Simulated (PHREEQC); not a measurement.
## Brackish or sea water (model solution)

A made-up water analysis in mg/kgw, 66 °C, pH 8.05, pe 2.2: Na 4710; K 1090; Ca 424; Mg 95.1; Cl 5700; S(6) as SO4 4710; Alkalinity as HCO3 43; F 5.7.

Valence states are taken as typed.

Computed with PHREEQC (ion-association model, wateq4f.dat).

Give the saturation index SI = log(IAP/K) of Fluorite (CaF2), Epsomite (MgSO4:7H2O), before anything precipitates. Which could form?

Fluorite +0.01; Epsomite -3.55. Supersaturated: Fluorite. (pH 8.05.)

Constants without temperature data keep their 25 °C values here.

A positive SI says that a solid can form, not how fast.
